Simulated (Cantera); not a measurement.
# Ignition delay

Mixture: C2H4 : O2 : N2 = 1 : 6.38 : 24 (molar parts), equivalence ratio 0.47, at 10.0 bar, adiabatic and at constant volume. Ignition delay is the time to a rise of 400 K.

Cantera simulation using GRI-Mech 3.0 (53 species, 325 reactions); the numbers are that mechanism's predictions, not measurements. GRI-Mech 3.0 was tuned for natural gas; its chemistry of ethylene as a main component is partial and can be far from experiment.

```
T0 (K)  delay (ms)
------  ----------
1098          11.6
1173          1.86
1248         0.318
1323        0.0647
1398        0.0181
1473       0.00846
1548       0.00510
1623       0.00348
```

* **apparent activation energy between 1473 and 1623 K**: 120 kJ/mol
